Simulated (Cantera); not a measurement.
An isothermal, constant-pressure homogeneous reactor starts with C₂H₄ : O₂ : N₂ = 0.024 : 0.0074 : 1 (molar parts), at 1050 K and 3.20 bar.

Model: GRI-Mech 3.0 (53 species, 325 reactions), integrated in Cantera. GRI-Mech 3.0 was tuned for natural gas; its chemistry of ethylene as a main component is partial and can be far from experiment. GRI-Mech 3.0 stops at C3 and has no aromatics, soot or wall deposition, so with more carbon than oxygen in the feed, carbon stays in small species such as C2H2 where larger ones or solid carbon would form.

Problem. Predict: x(C₂H₄) at 5.00 s; x(H₂) at 5.00 s; x(CO₂) at 5.00 s; x(C₂H₆) at 5.00 s.

Solution. 
- x(C₂H₄) at 5.00 s = 0.0149 (gas-phase equilibrium 0.00195)
- x(H₂) at 5.00 s = 0.00459 (gas-phase equilibrium 0.00317)
- x(CO₂) at 5.00 s = 0.000165 (gas-phase equilibrium 1.49e-8)
- x(C₂H₆) at 5.00 s = 0.000277 (gas-phase equilibrium 2.34e-5)
